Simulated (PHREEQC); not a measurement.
PHREEQC input (ion-association model, phreeqc.dat):

```
SOLUTION 1
  temp 60
  units mol/kgw
  pH 7 charge
  S(6) 0.0083
  Cu(2) 0.0083
  Cl 0.6027
  K 0.6
END
```

Output (species under 1e-10 mol/kgw left out):

```
Initial solution 1.

-----------------------------Solution composition------------------------------

	Elements           Molality       Moles

	Cl                6.027e-01   6.027e-01
	Cu(2)             8.300e-03   8.300e-03
	K                 6.000e-01   6.000e-01
	S(6)              8.300e-03   8.300e-03

----------------------------Description of solution----------------------------

                                       pH  =   2.756      Charge balance
                                       pe  =   4.000
    Specific Conductance (µS/cm,  60°C)  = 116924
                        Density (g/cm³)  =   1.01098
                               Volume (L)  =   1.03479
                        Activity of water  =   0.979
                 Ionic strength (mol/kgw)  =   6.151e-01
                       Mass of water (kg)  =   1.000e+00
                 Total alkalinity (eq/kg)  =  -2.700e-03
                       Temperature (°C)  =  60.00
                  Electrical balance (eq)  =   8.426e-15
 Percent error, 100*(Cat-|An|)/(Cat+|An|)  =   0.00
                               Iterations  =   9
                                  Total H  = 1.110151e+02
                                  Total O  = 5.553942e+01

----------------------------Distribution of species----------------------------

                                               Log       Log       Log    mole V
   Species          Molality    Activity  Molality  Activity     Gamma  cm³/mol

   H+              2.351e-03   1.753e-03    -2.629    -2.756    -0.127      0.00
   H2O             5.551e+01   9.794e-01     1.744    -0.009     0.000     18.32
Cl            6.027e-01
   Cl-             5.967e-01   3.689e-01    -0.224    -0.433    -0.209     18.96
   CuCl+           4.637e-03   2.866e-03    -2.334    -2.543    -0.209     -3.67
   CuCl2           6.914e-04   7.966e-04    -3.160    -3.099     0.062     58.02
   CuCl3-          2.938e-06   1.816e-06    -5.532    -5.741    -0.209     (0)
   CuCl4-2         3.818e-08   6.934e-09    -7.418    -8.159    -0.741     (0)
Cu(2)         8.300e-03
   CuCl+           4.637e-03   2.866e-03    -2.334    -2.543    -0.209     -3.67
   Cu+2            2.882e-03   6.228e-04    -2.540    -3.206    -0.665    -25.73
   CuCl2           6.914e-04   7.966e-04    -3.160    -3.099     0.062     58.02
   CuSO4           8.641e-05   9.956e-05    -4.063    -4.002     0.062     15.99
   CuCl3-          2.938e-06   1.816e-06    -5.532    -5.741    -0.209     (0)
   CuCl4-2         3.818e-08   6.934e-09    -7.418    -8.159    -0.741     (0)
   CuOH+           5.628e-09   3.479e-09    -8.250    -8.459    -0.209     (0)
   Cu2(OH)2+2      4.279e-10   1.187e-10    -9.369    -9.926    -0.557     (0)
K             6.000e-01
   K+              5.958e-01   3.640e-01    -0.225    -0.439    -0.214     10.39
   KSO4-           4.190e-03   2.786e-03    -2.378    -2.555    -0.177     35.25
S(6)          8.300e-03
   KSO4-           4.190e-03   2.786e-03    -2.378    -2.555    -0.177     35.25
   SO4-2           3.675e-03   6.307e-04    -2.435    -3.200    -0.765     19.96
   HSO4-           3.488e-04   2.532e-04    -3.457    -3.597    -0.139     42.27
   CuSO4           8.641e-05   9.956e-05    -4.063    -4.002     0.062     15.99

------------------------------Saturation indices-------------------------------

  Phase               SI** log IAP   log K(333 K,   1 atm)

  H2(g)           -13.66    -16.80   -3.14  H2
  H2O(g)           -0.72     -0.01    0.71  H2O
  O2(g)           -45.63    -48.69   -3.06  O2
  Sylvite          -1.93     -0.87    1.06  KCl

**For a gas, SI = log10(fugacity). Fugacity = pressure * phi / 1 atm.
  For ideal gases, phi = 1.
```

No solid was allowed to form. At this temperature some constants are extrapolated from 25 °C, and those without enthalpy data are left unchanged. Rows of some solids may be left out of the saturation table. The pe isn't typed and stays at its default of 4, so the indices of metals, sulfur and redox gases mean little. Solids whose constants lack an enthalpy keep their 25 °C log K in the table.
